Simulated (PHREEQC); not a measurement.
Synthetic water in mg/L, 55 °C, pH 3.04, pe 11.1:

```csv
constituent,mg/L
Na,415
K,178
Ca,412
Mg,22.5
Cl,370
S(6) as SO4,1820
Cd,10
Sr,8.93
Br,16.8
```

Valence states are taken as typed.

Model: ion-association model, phreeqc.dat, run in PHREEQC.

Each row changes one thing in this solution. Precipitation was switched off in this run.

```json
[
 {"case": "as made", "ionic strength (mol/kgw)": "0.0583", "HSO4- (mol/kgw)": "0.00124", "MgSO4 (mol/kgw)": "0.000493", "Mg+2 (mol/kgw)": "0.000435", "KSO4- (mol/kgw)": "0.000259", "CaHSO4+ (mol/kgw)": "4.41e-5", "SI of Celestite (SrSO4)": "+0.01", "SI of Gypsum (CaSO4:2H2O)": "-0.16"},
 {"case": "Br from 16.8 to 8.4 mg/L", "ionic strength (mol/kgw)": "0.0582", "HSO4- (mol/kgw)": "0.00124", "MgSO4 (mol/kgw)": "0.000494", "Mg+2 (mol/kgw)": "0.000435", "KSO4- (mol/kgw)": "0.000259", "CaHSO4+ (mol/kgw)": "4.41e-5", "SI of Celestite (SrSO4)": "+0.01", "SI of Gypsum (CaSO4:2H2O)": "-0.16"},
 {"case": "temperature from 55 to 10 °C at the same typed pH", "ionic strength (mol/kgw)": "[?]", "HSO4- (mol/kgw)": "[?]", "MgSO4 (mol/kgw)": "0.000290", "Mg+2 (mol/kgw)": "[?]", "KSO4- (mol/kgw)": "0.000146", "CaHSO4+ (mol/kgw)": "[?]", "SI of Celestite (SrSO4)": "-0.11", "SI of Gypsum (CaSO4:2H2O)": "-0.10"}
]
```

Problem. What belongs in the gaps?

Solution. 
- temperature from 55 to 10 °C at the same typed pH, ionic strength (mol/kgw): 0.0618
- temperature from 55 to 10 °C at the same typed pH, HSO4- (mol/kgw): 0.000507
- temperature from 55 to 10 °C at the same typed pH, Mg+2 (mol/kgw): 0.000638
- temperature from 55 to 10 °C at the same typed pH, CaHSO4+ (mol/kgw): 1.97e-5

Species that the database lacks are ignored. Constants without temperature data keep their 25 °C values here.
